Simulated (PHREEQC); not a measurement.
Part of a PHREEQC output (ion-association model, phreeqc.dat) (species under 1e-09 mol/kgw left out):

```
Initial solution 1.

-----------------------------Solution composition------------------------------

	Elements           Molality       Moles

	Cl                6.400e-03   6.400e-03
	Cu(2)             1.600e-04   1.600e-04
	Mg                3.200e-03   3.200e-03
	S(6)              3.816e-02   3.816e-02

----------------------------Description of solution----------------------------

                                       pH  =   1.371      Charge balance
                                       pe  =   4.000
    Specific Conductance (µS/cm,  25°C)  = 18174
                        Density (g/cm³)  =   0.99981
                               Volume (L)  =   1.00425
                        Activity of water  =   0.998
                 Ionic strength (mol/kgw)  =   6.908e-02
                       Mass of water (kg)  =   1.000e+00
                 Total alkalinity (eq/kg)  =  -7.600e-02
                       Temperature (°C)  =  25.00
                  Electrical balance (eq)  =   7.182e-16
 Percent error, 100*(Cat-|An|)/(Cat+|An|)  =   0.00
                               Iterations  =   9
                                  Total H  = 1.110884e+02
                                  Total O  = 5.565886e+01

----------------------------Distribution of species----------------------------

                                               Log       Log       Log    mole V
   Species          Molality    Activity  Molality  Activity     Gamma  cm³/mol

   H+              5.067e-02   4.259e-02    -1.295    -1.371    -0.075      0.00
   H2O             5.551e+01   9.983e-01     1.744    -0.001     0.000     18.07
Cl            6.400e-03
   Cl-             6.399e-03   5.073e-03    -2.194    -2.295    -0.101     18.29
   CuCl+           8.431e-07   6.703e-07    -6.074    -6.174    -0.100      0.88
   CuCl2           1.797e-09   1.826e-09    -8.745    -8.739     0.007     31.02
Cu(2)         1.600e-04
   Cu+2            1.107e-04   4.909e-05    -3.956    -4.309    -0.353    -26.04
   CuSO4           4.843e-05   4.921e-05    -4.315    -4.308     0.007     13.09
   CuCl+           8.431e-07   6.703e-07    -6.074    -6.174    -0.100      0.88
   CuCl2           1.797e-09   1.826e-09    -8.745    -8.739     0.007     31.02
Mg            3.200e-03
   Mg+2            2.124e-03   9.495e-04    -2.673    -3.022    -0.350    -21.24
   MgSO4           1.076e-03   1.093e-03    -2.968    -2.961     0.007      5.84
S(6)          3.816e-02
   HSO4-           2.533e-02   2.033e-02    -1.596    -1.692    -0.096     40.49
   SO4-2           1.170e-02   4.909e-03    -1.932    -2.309    -0.377     15.38
   MgSO4           1.076e-03   1.093e-03    -2.968    -2.961     0.007      5.84
   CuSO4           4.843e-05   4.921e-05    -4.315    -4.308     0.007     13.09

------------------------------Saturation indices-------------------------------

  Phase               SI** log IAP   log K(298 K,   1 atm)

  H2(g)           -10.79    -13.89   -3.10  H2
  H2O(g)           -1.50     -0.00    1.50  H2O
  O2(g)           -61.71    -64.60   -2.89  O2

**For a gas, SI = log10(fugacity). Fugacity = pressure * phi / 1 atm.
  For ideal gases, phi = 1.
```

What share of the Mg does its main species hold, and what mean charge does dissolved Mg carry?

Mg+2 holds 66 % of the Mg; over all its species the charge per Mg is 1.33.

No solid was allowed to form. Species that the database lacks are ignored. Rows of some solids may be left out of the saturation table. The pe isn't typed and stays at its default of 4, so the indices of metals, sulfur and redox gases mean little.
